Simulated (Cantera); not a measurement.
Cantera run:

```python
import numpy as np
import cantera as ct

gas_names = """
    C CCL CCL2 CCL3 CCL4 CH CHCL CHCL3 CH2 CH2CL2 CH3 CH3CL CH4 C2 C2CL2 C2CL4 C2CL6 C2H C2HCL
    C2H2,acetylene C2H2,vinylidene C2H3,vinyl C2H4 C2H5 C2H6 C3 C3H3,propargyl C3H4,allene C3H4,propyne
    C3H4,cyclo- C3H5,allyl C3H6,propylene C3H6,cyclo- C3H7,n-propyl C3H7,i-propyl C3H8 C4 C4H2
    C4H4,1,3-cyclo- C4H6,butadiene C4H6,2-butyne C4H6,cyclo- C4H8,1-butene C4H8,cis2-buten
    C4H8,tr2-butene C4H8,isobutene C4H8,cyclo- C4H9,n-butyl C4H9,i-butyl C4H9,s-butyl C4H9,t-butyl
    C4H10,isobutane C4H10,n-butane C5 C5H6,1,3cyclo- C5H8,cyclo- C5H10,1-pentene C5H10,cyclo-
    C5H11,pentyl C5H11,t-pentyl C5H12,n-pentane C5H12,i-pentane CH3C(CH3)2CH3 C6H2 C6H5,phenyl C6H6
    C6H10,cyclo- C6H12,1-hexene C6H12,cyclo- C6H13,n-hexyl C7H7,benzyl C7H8 C7H14,1-heptene
    C7H15,n-heptyl C7H16,n-heptane C8H8,styrene C8H10,ethylbenz C8H16,1-octene C8H17,n-octyl
    C8H18,isooctane C8H18,n-octane C9H19,n-nonyl C10H8,naphthale C10H21,n-decyl C12H9,o-bipheny
    C12H10,bipheny CL CL2 H HCL H2 Si SiC SiC2 SiC4H12 SiCL SiCL2 SiCL3 SiCL4 SiH SiHCL3 SiH2 SiH2CL2
    SiH3 SiH3CL SiH4 Si2 Si2C Si3
""".split()
cond_names = """
    C(gr) C6H6(L) C7H8(L) C8H18(L),n-octa Si(cr) Si(L) SiC(b)
""".split()


def load(file, names, dense=False):
    # The tables refer to 1 bar. Condensed volumes are neglected.
    table = {s.name: s for s in ct.Species.list_from_file(file)}
    out = []
    for n in names:
        d = dict(table[n].input_data)
        d["thermo"] = dict(d["thermo"], **{"reference-pressure": 1e5})
        if dense:
            d["equation-of-state"] = {"model": "constant-volume", "density": "1e6 g/cm^3"}
        out.append(ct.Species.from_dict(d))
    return out


gas = ct.Solution(thermo="ideal-gas", species=load("nasa_gas.yaml", gas_names))
cond = {s.name: ct.Solution(thermo="fixed-stoichiometry", species=[s], name=s.name)
        for s in load("nasa_condensed.yaml", cond_names, dense=True)}
atoms = {
    'CH3SiCl3': {'C': 1, 'H': 3, 'Si': 1, 'CL': 3},
    'C2H2': {'C': 2, 'H': 2},
    'H2': {'H': 2},
}
top_T = {'C(gr)': 4500, 'SiC(b)': 3050}  # K; cautious upper limits of use, not melting points


def equilibrate(T, P, feed):
    n = {}
    for name, mol in feed.items():
        for a, k in atoms[name].items():
            n[a] = n.get(a, 0.0) + k * mol
    gas.TPX = T, P, n
    mass = sum(n.values()) * gas.mean_molecular_weight
    gas.equilibrate("TP")
    valid = [c for c in cond.values() if c.min_temp <= T <= top_T.get(c.name, c.max_temp)]
    mix = ct.Mixture([(gas, mass / gas.mean_molecular_weight)] + [(c, 0.0) for c in valid])
    mix.T, mix.P = T, P
    mix.equilibrate("TP", solver="vcs", rtol=1e-11, max_steps=5000)
    return mix


results = []
feed = {'CH3SiCl3': 1, 'C2H2': 0.26, 'H2': 29}  # mol
P = 1000  # Pa
for T in [950, 1025, 1100, 1175, 1250, 1325, 1400, 1475, 1550, 1625, 1700, 1775, 1850]:
    mix = equilibrate(T, P, feed)
    results.append((T, P, feed, dict(zip(mix.species_names, mix.species_moles))))

top = {s: max(r[3][s] / sum(r[3][g] for g in gas_names) for r in results) for s in gas_names}
cols = sorted((s for s in top if top[s] > 1e-05), key=lambda s: -top[s])[:9]
seen = [c for c in cond_names if any(r[3].get(c, 0) > 1e-12 for r in results)]
print("log10 of partial pressures in bar; condensed amounts in mol")
print(f"{'T/K':>10s}" + "".join(f"{s[:9]:>10s}" for s in cols + seen))
for T, P, feed, n in results:
    ng = sum(n[g] for g in gas_names)
    print(f"{T:10.4g}" + "".join(f"{np.log10(max(n[s] / ng * P / 1e5, 1e-99)):10.3f}" for s in cols)
          + "".join(f"{n.get(c, 0):10.4g}" for c in seen))
```

It prints:

```
log10 of partial pressures in bar; condensed amounts in mol
       T/K        H2       HCL         H     SiCL4       CH4     SiCL2        CL C2H2,acet    SiHCL3     C(gr)    SiC(b)
       950    -2.038    -3.099   -10.274    -4.482    -4.852    -7.584   -11.355   -11.600    -5.761    0.5869     0.888
      1025    -2.042    -3.047    -9.382    -5.111    -5.217    -7.117   -10.423   -10.698    -6.171    0.5284     0.972
      1100    -2.042    -3.035    -8.609    -5.785    -5.530    -6.781    -9.649    -9.918    -6.623    0.5175    0.9929
      1175    -2.042    -3.033    -7.933    -6.404    -5.803    -6.506    -8.982    -9.238    -7.041    0.5179    0.9971
      1250    -2.042    -3.032    -7.337    -6.953    -6.044    -6.268    -8.395    -8.641    -7.412    0.5196    0.9975
      1325    -2.042    -3.033    -6.808    -7.440    -6.258    -6.058    -7.874    -8.112    -7.741    0.5214    0.9968
      1400    -2.042    -3.033    -6.334    -7.875    -6.449    -5.873    -7.409    -7.641    -8.034    0.5233    0.9954
      1475    -2.042    -3.034    -5.908    -8.265    -6.621    -5.707    -6.991    -7.218    -8.298    0.5254    0.9934
      1550    -2.042    -3.034    -5.523    -8.618    -6.777    -5.559    -6.613    -6.837    -8.536    0.5276    0.9909
      1625    -2.043    -3.036    -5.173    -8.938    -6.918    -5.426    -6.270    -6.492    -8.753    0.5298    0.9877
      1700    -2.043    -3.037    -4.853    -9.232    -7.046    -5.306    -5.957    -6.177    -8.951    0.5316    0.9838
      1775    -2.043    -3.039    -4.560    -9.502    -7.164    -5.198    -5.670    -5.890    -9.133    0.5324    0.9791
      1850    -2.044    -3.042    -4.291    -9.752    -7.273    -5.101    -5.408    -5.627    -9.303    0.5314    0.9731
```

These are equilibrium values from Cantera (NASA tables, ideal gas, pure condensed phases), not measurements of a reactor. The feed counts by its element totals alone. The tables' values for SiCl3, SiCl are old estimates; treat these amounts as uncertain.
